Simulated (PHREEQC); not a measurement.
PHREEQC input (ion-association model, phreeqc.dat):

```
SOLUTION 1
  temp 88
  units mmol/kgw
  pH 7 charge
  S(-2) 1.4
  C(4) 37
  Na 37
  Cl 0.118
  Fe(2) 0.059
END
```

Output (species under 1e-08 mol/kgw left out):

```
Initial solution 1.

-----------------------------Solution composition------------------------------

	Elements           Molality       Moles

	C(4)              3.700e-02   3.700e-02
	Cl                1.180e-04   1.180e-04
	Fe(2)             5.900e-05   5.900e-05
	Na                3.700e-02   3.700e-02
	S(-2)             1.400e-03   1.400e-03

----------------------------Description of solution----------------------------

                                       pH  =   7.500      Charge balance
                                       pe  =   4.000
    Specific Conductance (µS/cm,  88°C)  = 8245
                        Density (g/cm³)  =   0.96874
                               Volume (L)  =   1.03550
                        Activity of water  =   0.999
                 Ionic strength (mol/kgw)  =   3.619e-02
                       Mass of water (kg)  =   1.000e+00
                 Total alkalinity (eq/kg)  =   3.700e-02
                       Total CO2 (mol/kg)  =   3.700e-02
                       Temperature (°C)  =  88.00
                  Electrical balance (eq)  =   6.529e-15
 Percent error, 100*(Cat-|An|)/(Cat+|An|)  =   0.00
                               Iterations  =  10
                                  Total H  = 1.110481e+02
                                  Total O  = 5.561517e+01

----------------------------Distribution of species----------------------------

                                               Log       Log       Log    mole V
   Species          Molality    Activity  Molality  Activity     Gamma  cm³/mol

   OH-             1.411e-05   1.146e-05    -4.850    -4.941    -0.090     -4.77
   H+              3.716e-08   3.163e-08    -7.430    -7.500    -0.070      0.00
   H2O             5.551e+01   9.987e-01     1.744    -0.001     0.000     18.64
C(4)          3.700e-02
   HCO3-           3.385e-02   2.802e-02    -1.470    -1.553    -0.082     25.58
   CO2             2.060e-03   2.077e-03    -2.686    -2.683     0.004     37.96
   NaCO3-          6.072e-04   4.973e-04    -3.217    -3.303    -0.087     -1.14
   NaHCO3          3.452e-04   3.481e-04    -3.462    -3.458     0.004      1.80
   CO3-2           1.392e-04   6.533e-05    -3.856    -4.185    -0.328     -9.86
   (CO2)2          3.368e-07   3.396e-07    -6.473    -6.469     0.004     75.91
   FeHCO3+         2.203e-07   1.804e-07    -6.657    -6.744    -0.087     (0)
   FeCO3           1.001e-07   1.009e-07    -7.000    -6.996     0.004     (0)
Cl            1.180e-04
   Cl-             1.180e-04   9.611e-05    -3.928    -4.017    -0.089     17.21
Fe(2)         5.900e-05
   Fe(HS)2         5.187e-05   5.230e-05    -4.285    -4.281     0.004     (0)
   Fe(HS)3-        6.639e-06   5.437e-06    -5.178    -5.265    -0.087     (0)
   FeHCO3+         2.203e-07   1.804e-07    -6.657    -6.744    -0.087     (0)
   Fe+2            1.343e-07   6.438e-08    -6.872    -7.191    -0.319    -19.65
   FeCO3           1.001e-07   1.009e-07    -7.000    -6.996     0.004     (0)
   FeOH+           3.799e-08   3.133e-08    -7.420    -7.504    -0.084     (0)
Na            3.700e-02
   Na+             3.605e-02   2.966e-02    -1.443    -1.528    -0.085      0.42
   NaCO3-          6.072e-04   4.973e-04    -3.217    -3.303    -0.087     -1.14
   NaHCO3          3.452e-04   3.481e-04    -3.462    -3.458     0.004      1.80
S(-2)         1.400e-03
   HS-             1.175e-03   9.547e-04    -2.930    -3.020    -0.090     20.67
   H2S             1.006e-04   1.015e-04    -3.997    -3.994     0.004     37.29
   Fe(HS)2         5.187e-05   5.230e-05    -4.285    -4.281     0.004     (0)
   Fe(HS)3-        6.639e-06   5.437e-06    -5.178    -5.265    -0.087     (0)
   S-2             2.779e-07   1.285e-07    -6.556    -6.891    -0.335     (0)

------------------------------Saturation indices-------------------------------

  Phase               SI** log IAP   log K(361 K,   1 atm)

  CO2(g)           -0.75     -2.68   -1.93  CO2
  FeS(ppt)          1.20     -2.71   -3.92  FeS
  H2(g)           -23.26    -26.37   -3.12  H2
  H2O(g)           -0.20     -0.00    0.20  H2O
  H2S(g)           -2.59    -10.52   -7.93  H2S
  Halite           -7.16     -5.55    1.61  NaCl
  Mackinawite       1.94     -2.71   -4.65  FeS
  O2(g)           -19.73    -22.85   -3.11  O2
  Pyrite           26.80      9.77  -17.03  FeS2
  Siderite         -0.17    -11.38  -11.21  FeCO3
  Sulfur           15.34     19.01    3.67  S

**For a gas, SI = log10(fugacity). Fugacity = pressure * phi / 1 atm.
  For ideal gases, phi = 1.
```

This is a speciation only: nothing precipitates in the calculation. Species that the database lacks are ignored. At this temperature some constants are extrapolated from 25 °C, and those without enthalpy data are left unchanged. Rows of some solids may be left out of the saturation table. The pe isn't typed and stays at its default of 4, so the indices of metals, sulfur and redox gases mean little. Solids whose constants lack an enthalpy keep their 25 °C log K in the table.
